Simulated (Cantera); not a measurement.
Cantera run, input and output.

```python
import numpy as np
import cantera as ct

gas = ct.Solution("gri30.yaml")
gas.TPX = 450, 101325, {'CH4': 1, 'O2': 1.33, 'N2': 5.01}
flame = ct.FreeFlame(gas, width=0.04)
flame.set_refine_criteria(ratio=3, slope=0.08, curve=0.16)
flame.transport_model = "unity-Lewis-number"
flame.solve(loglevel=0, auto=True)
z, T = flame.grid, flame.T
thick = (T[-1] - T[0]) / np.gradient(T, z).max()
show = ['CH4', 'O2', 'C2H6', 'H2O2', 'CH2O', 'C2H']
print(f"laminar burning velocity  {flame.velocity[0] * 100:.3f} cm/s")
print(f"burnt temperature         {T[-1]:.1f} K")
print(f"thermal thickness         {thick * 1e3:.4f} mm")
print(f"grid points               {len(z)}")
z0 = z[flame.heat_release_rate.argmax()]
print(f"{'z/mm':>9s}{'T/K':>9s}{'u/(m/s)':>9s}" + "".join(f"{s:>11s}" for s in show))
rows = []
for k in (-3, -2, -1.5, -1, -0.5, -0.25, 0, 0.25, 0.5, 1, 2, 4, 8):
    zz = z0 + k * thick
    rows.append([k * thick, np.interp(zz, z, T), np.interp(zz, z, flame.velocity),
                 *(np.interp(zz, z, flame.X[gas.species_index(s)]) for s in show)])
    print(f"{rows[-1][0] * 1e3:9.3f}{rows[-1][1]:9.1f}{rows[-1][2]:9.3f}" + "".join(f"{x:11.3e}" for x in rows[-1][3:]))
```

It prints:

```
laminar burning velocity  18.205 cm/s
burnt temperature         2001.1 K
thermal thickness         1.1228 mm
grid points               116
     z/mm      T/K  u/(m/s)        CH4         O2       C2H6       H2O2       CH2O        C2H
   -3.368    451.8    0.183  1.361e-01  1.810e-01  2.540e-06  2.000e-08  1.611e-06  2.881e-24
   -2.246    460.2    0.186  1.354e-01  1.801e-01  1.442e-05  1.113e-07  9.131e-06  3.986e-22
   -1.684    491.6    0.199  1.328e-01  1.768e-01  5.909e-05  4.308e-07  3.721e-05  7.461e-20
   -1.123    649.1    0.265  1.192e-01  1.598e-01  2.891e-04  1.759e-06  1.778e-04  4.660e-16
   -0.561   1129.1    0.472  7.449e-02  1.038e-01  9.961e-04  3.559e-06  5.465e-04  3.811e-11
   -0.281   1499.8    0.640  3.857e-02  5.834e-02  1.049e-03  1.337e-06  5.519e-04  1.260e-08
    0.000   1828.5    0.797  9.657e-03  1.775e-02  1.527e-04  4.548e-07  2.100e-04  5.480e-07
    0.281   1958.5    0.859  2.148e-03  3.412e-03  6.986e-06  7.509e-08  5.421e-05  1.069e-06
    0.561   1989.8    0.874  1.064e-03  7.898e-04  1.095e-06  1.603e-08  1.827e-05  6.692e-07
    1.123   2002.5    0.881  7.108e-04  9.515e-05  1.861e-07  1.956e-09  5.247e-06  2.691e-07
    2.246   2005.1    0.883  5.532e-04  6.743e-06  4.880e-08  3.136e-10  2.148e-06  1.175e-07
    4.491   2004.3    0.883  3.812e-04  4.203e-07  1.786e-08  1.773e-10  1.195e-06  5.981e-08
    8.982   2002.6    0.884  1.809e-04  3.106e-07  3.824e-09  1.635e-10  5.274e-07  2.159e-08
```

Detailed kinetics in Cantera: GRI-Mech 3.0 (53 species, 325 reactions). Unity Lewis numbers drop preferential diffusion, which matters most where H2 and H carry the flame. Burning velocities carry a grid error of a few per cent, more on coarse grids.
